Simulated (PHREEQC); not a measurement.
Solution (20 °C): 0.0065 mol/kgw SrCl2, 0.0011 mol/kgw Na2SO4 and 0.031 mol/kgw MgSO4. Closed to the air; pH follows from the charge balance.

Computed with PHREEQC (ion-association model, phreeqc.dat).

This is a speciation only: nothing precipitates in the calculation.

Problem. What ionic strength, specific conductance, density does the model give?

Solution. ionic strength 0.0916 mol/kgw; specific conductance 4270 µS/cm; density 1.003 g/cm³.

Problem. In which forms is Sr present?

Solution. Sr+2 66 %, SrSO4 34 % of the Sr.

Examples of supersaturated solids here: Celestite. Others may be too. Complexes and solids missing from the database can't appear.
